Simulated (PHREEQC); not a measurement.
## Single salt, acid or base with single salt, acid or base

Solution A (150 mmol/kgw (NH4)2SO4) is mixed with solution B (0.0062 mol KI per kg of water) at 25 °C; shares are by mass of water, 1 kg in all. O2 is buffered at 0.21 atm. The system is closed to CO2. No solid was allowed to form.

All values are PHREEQC results (ion-association model, wateq4f.dat), not measurements.

```csv
share of solution B,pH,SO4-2 (mol/kgw),NH4SO4- (mol/kgw)
0,5.32,0.0849,0.0651
0.1,5.33,0.0786,0.0563
0.2,5.34,0.0720,0.0479
0.3,5.36,0.0650,0.0398
0.4,5.37,0.0577,0.0321
0.5,5.39,0.0499,0.0248
0.6,5.42,0.0417,0.0180
0.7,5.45,0.0329,0.0118
0.8,5.49,0.0233,0.00639
0.9,5.58,0.0126,0.00214
1,7.00,0,0
```
